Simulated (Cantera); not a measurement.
Source: NASA polynomial tables (part measured, part estimated), evaluated in Cantera. Values are per mole of reaction as written; species without (g) are pure solids or liquids, kept so even where they would boil at 1 bar.

**Question.** Between 300 and 673 K, where is each reaction favourable under standard conditions?
- N₂O(g) + Hg → HgO + N₂(g)
- HgO + 2 N(g) → Hg + N₂O(g)

**Answer.** 
- N₂O(g) + Hg → HgO + N₂(g): ΔG° is -162 kJ at 300 K and -151 kJ at 673 K; it stays negative (K > 1). ΔH° is -169 kJ and ΔS° -28 J/K at 673 K.
- HgO + 2 N(g) → Hg + N₂O(g): ΔG° is -749 kJ at 300 K and -715 kJ at 673 K; it stays negative (K > 1). ΔH° is -780 kJ and ΔS° -97 J/K at 673 K.
